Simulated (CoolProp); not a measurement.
The fluid at 298.15 K and 0.802 MPa is throttled through a valve to 0.0455 MPa with no heat exchange. The same conditions are run with several fluids, on thermodynamics alone (safety and materials aside).

The numbers come from the reference Helmholtz-energy equation of state of each fluid (nitrous oxide: Lemmon 2006; R1123: Akasaka 2020; R125: Lemmon 2005; hydrogen sulfide: Lemmon 2006; normal hydrogen: Leachman 2009) in CoolProp.

Rank nitrous oxide, R1123, R125, hydrogen sulfide, normal hydrogen by temperature change (K), highest first.

normal hydrogen (+0.2), nitrous oxide (-8.6), R1123 (-10.9), R125 (-12.0), hydrogen sulfide (-13.9)

| fluid | final density (kg/m³) |
|---|---|
| nitrous oxide | 0.834 |
| R1123 | 1.57 |
| R125 | 2.31 |
| hydrogen sulfide | 0.659 |
| normal hydrogen | 0.0370 |
